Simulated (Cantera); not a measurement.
# Equilibrium for hydrogen reduction and annealing atmospheres: SiO2 + H2

Charge: 1 mol SiO2, a varied amount of H2, held at 110000 Pa.

Method: chemical equilibrium by Gibbs-energy minimisation in Cantera with the NASA 1993 tables (ideal gas, pure condensed phases). Candidate condensed phases: H2O, Si, SiO2; 18 gas species. The tables hold silica as quartz up to 1696 K and as liquid above; real silica turns to tridymite and cristobalite and melts near 1996 K. The numbers say what is thermodynamically allowed, not how fast it happens.

**Question.** Map the stable condensed phases over T = 1373, 1423, 1473, 1523, 1573, 1623, 1673, 1723, 1773, 1823, 1873, 1923, 1973, 2023 K and n(H2) in mol = 7.8, 12, 17, 26, 39, 58, 87, 130, 200, 290, 440.

**Answer.** 
```
T in K \ n(H2) in mol
         7.8  12  17  26  39  58  87 130 200 290 440
   2023    A   A   A   A   A   A   A   B   B   B   B
   1973    A   A   A   A   A   A   A   A   B   B   B
   1923    A   A   A   A   A   A   A   A   A   B   B
   1873    A   A   A   A   A   A   A   A   A   A   B
   1823    A   A   A   A   A   A   A   A   A   A   A
   1773    A   A   A   A   A   A   A   A   A   A   A
   1723    A   A   A   A   A   A   A   A   A   A   A
   1673    A   A   A   A   A   A   A   A   A   A   A
   1623    A   A   A   A   A   A   A   A   A   A   A
   1573    A   A   A   A   A   A   A   A   A   A   A
   1523    A   A   A   A   A   A   A   A   A   A   A
   1473    A   A   A   A   A   A   A   A   A   A   A
   1423    A   A   A   A   A   A   A   A   A   A   A
   1373    A   A   A   A   A   A   A   A   A   A   A
```
A: SiO2; B: gas only.
